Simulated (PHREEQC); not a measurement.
Part of a PHREEQC output (ion-association model, phreeqc.dat) (species under 1e-09 mol/kgw left out):

```
Initial solution 1.

-----------------------------Solution composition------------------------------

	Elements           Molality       Moles

	F                 3.122e-01   3.122e-01
	N(-3)             6.600e-02   6.600e-02
	P                 2.700e-02   2.700e-02
	Si                1.700e-03   1.700e-03

----------------------------Description of solution----------------------------

                                       pH  =   2.189      Charge balance
                                       pe  =   4.000
    Specific Conductance (µS/cm,  25°C)  = 8265
                        Density (g/cm³)  =   1.00144
                               Volume (L)  =   1.00861
                        Activity of water  =   0.994
                 Ionic strength (mol/kgw)  =   7.544e-02
                       Mass of water (kg)  =   1.000e+00
                 Total alkalinity (eq/kg)  =  -2.732e-01
                       Temperature (°C)  =  25.00
                  Electrical balance (eq)  =  -8.635e-13
 Percent error, 100*(Cat-|An|)/(Cat+|An|)  =  -0.00
                               Iterations  =  13
                                  Total H  = 1.115968e+02
                                  Total O  = 5.561422e+01

----------------------------Distribution of species----------------------------

                                               Log       Log       Log    mole V
   Species          Molality    Activity  Molality  Activity     Gamma  cm³/mol

   H+              7.736e-03   6.475e-03    -2.111    -2.189    -0.077      0.00
   H2O             5.551e+01   9.936e-01     1.744    -0.003     0.000     18.07
F             3.122e-01
   HF              2.218e-01   2.257e-01    -0.654    -0.646     0.008     12.50
   F-              2.970e-02   2.324e-02    -1.527    -1.634    -0.106     -1.09
   HF2-            2.524e-02   2.013e-02    -1.598    -1.696    -0.098     22.29
   SiF6-2          1.700e-03   6.987e-04    -2.770    -3.156    -0.386     43.49
N(-3)         6.600e-02
   NH4+            6.600e-02   5.073e-02    -1.180    -1.295    -0.114     18.15
   NH3             4.388e-09   4.465e-09    -8.358    -8.350     0.008     24.42
P             2.700e-02
   H2PO4-          1.539e-02   1.239e-02    -1.813    -1.907    -0.094     33.52
   H3PO4           1.161e-02   1.181e-02    -1.935    -1.928     0.008     47.41
   HPO4-2          2.891e-07   1.188e-07    -6.539    -6.925    -0.386      7.63
Si            1.700e-03
   SiF6-2          1.700e-03   6.987e-04    -2.770    -3.156    -0.386     43.49

------------------------------Saturation indices-------------------------------

  Phase               SI** log IAP   log K(298 K,   1 atm)

  Chalcedony      -11.23    -14.78   -3.55  SiO2
  H2(g)           -12.43    -15.53   -3.10  H2
  H2O(g)           -1.51     -0.00    1.50  H2O
  NH3(g)          -10.15     -8.35    1.80  NH3
  O2(g)           -58.44    -61.33   -2.89  O2
  Quartz          -10.80    -14.78   -3.98  SiO2
  SiO2(a)         -12.07    -14.78   -2.71  SiO2

**For a gas, SI = log10(fugacity). Fugacity = pressure * phi / 1 atm.
  For ideal gases, phi = 1.
```

**Question.** What share of the P does its main species hold, and what mean charge does dissolved P carry?

**Answer.** H2PO4- holds 57 % of the P; over all its species the charge per P is -0.57.

This is a speciation only: nothing precipitates in the calculation. SiF6-2 is the database's only silicon fluoride. Rows of some solids may be left out of the saturation table. The pe isn't typed and stays at its default of 4, so the indices of metals, sulfur and redox gases mean little. The printed conductance leaves out ions that have no diffusion coefficient in the database.
